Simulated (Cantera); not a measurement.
Mixture: 4.54 % C₂H₄, 20.0 % O₂, 75.4 % N₂, equivalence ratio 0.68, at 140000 Pa, adiabatic and at constant pressure. Ignition delay is the time to a rise of 400 K.

Model: GRI-Mech 3.0 (53 species, 325 reactions), integrated in Cantera. GRI-Mech 3.0 was tuned for natural gas; its chemistry of ethylene as a main component is partial and can be far from experiment.

Question: Predict: delay at 1023 K; delay at 1123 K; delay at 1223 K; delay at 1323 K; delay at 1423 K; delay at 1523 K; delay at 1623 K; apparent activation energy between 1423 and 1623 K.

Answer: 
```json
{
  "delay at 1023 K": "89.6 ms",
  "delay at 1123 K": "3.19 ms",
  "delay at 1223 K": "0.242 ms",
  "delay at 1323 K": "75.1 µs",
  "delay at 1423 K": "39.5 µs",
  "delay at 1523 K": "24.9 µs",
  "delay at 1623 K": "17.2 µs",
  "apparent activation energy between 1423 and 1623 K": "80 kJ/mol"
}
```
